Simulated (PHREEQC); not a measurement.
PHREEQC input (ion-association model, phreeqc.dat):

```
SOLUTION 1
  temp 20
  units mol/kgw
  pH 7 charge
  P 0.0081
  Na 0.0081
  Si 8.3e-06
END
```

Output:

```
Initial solution 1.

-----------------------------Solution composition------------------------------

	Elements           Molality       Moles

	Na                8.100e-03   8.100e-03
	P                 8.100e-03   8.100e-03
	Si                8.300e-06   8.300e-06

----------------------------Description of solution----------------------------

                                       pH  =   4.756      Charge balance
                                       pe  =   4.000
    Specific Conductance (µS/cm,  20°C)  = 558
                        Density (g/cm³)  =   0.99892
                               Volume (L)  =   1.00206
                        Activity of water  =   1.000
                 Ionic strength (mol/kgw)  =   8.155e-03
                       Mass of water (kg)  =   1.000e+00
                 Total alkalinity (eq/kg)  =  -7.751e-13
                       Temperature (°C)  =  20.00
                  Electrical balance (eq)  =   2.195e-12
 Percent error, 100*(Cat-|An|)/(Cat+|An|)  =   0.00
                               Iterations  =   9
                                  Total H  = 1.110287e+02
                                  Total O  = 5.553865e+01

----------------------------Distribution of species----------------------------

                                               Log       Log       Log    mole V
   Species          Molality    Activity  Molality  Activity     Gamma  cm³/mol

   H+              1.905e-05   1.754e-05    -4.720    -4.756    -0.036      0.00
   OH-             4.293e-10   3.903e-10    -9.367    -9.409    -0.041     -4.27
   H2O             5.551e+01   9.997e-01     1.744    -0.000     0.000     18.05
H(0)          4.571e-21
   H2              2.286e-21   2.290e-21   -20.641   -20.640     0.001     28.61
Na            8.100e-03
   Na+             8.100e-03   7.386e-03    -2.092    -2.132    -0.040     -1.68
   NaHPO4-         3.987e-07   3.641e-07    -6.399    -6.439    -0.039     34.14
   NaOH            2.877e-22   2.882e-22   -21.541   -21.540     0.001     (0)
O(0)          0.000e+00
   O2              0.000e+00   0.000e+00   -52.742   -52.741     0.001     29.98
P             8.100e-03
   H2PO4-          8.045e-03   7.348e-03    -2.094    -2.134    -0.039     33.38
   HPO4-2          3.648e-05   2.529e-05    -4.438    -4.597    -0.159      7.07
   H3PO4           1.782e-05   1.785e-05    -4.749    -4.748     0.001     47.12
   NaHPO4-         3.987e-07   3.641e-07    -6.399    -6.439    -0.039     34.14
   PO4-3           1.369e-12   5.872e-13   -11.864   -12.231    -0.368    -22.34
Si            8.300e-06
   H4SiO4          8.300e-06   8.316e-06    -5.081    -5.080     0.001     52.53
   H3SiO4-         6.418e-11   5.842e-11   -10.193   -10.233    -0.041     27.89
   H2SiO4-2        2.329e-19   1.620e-19   -18.633   -18.790    -0.158     (0)

------------------------------Saturation indices-------------------------------

  Phase               SI** log IAP   log K(293 K,   1 atm)

  Chalcedony       -1.47     -5.08   -3.61  SiO2
  H2(g)           -17.55    -20.64   -3.09  H2
  H2O(g)           -1.63     -0.00    1.63  H2O
  O2(g)           -49.89    -52.74   -2.85  O2
  Quartz           -1.02     -5.08   -4.06  SiO2
  SiO2(a)          -2.33     -5.08   -2.75  SiO2

**For a gas, SI = log10(fugacity). Fugacity = pressure * phi / 1 atm.
  For ideal gases, phi = 1.
```

This is a speciation only: nothing precipitates in the calculation. Rows of some solids may be left out of the saturation table. The pe isn't typed and stays at its default of 4, so the indices of metals, sulfur and redox gases mean little.
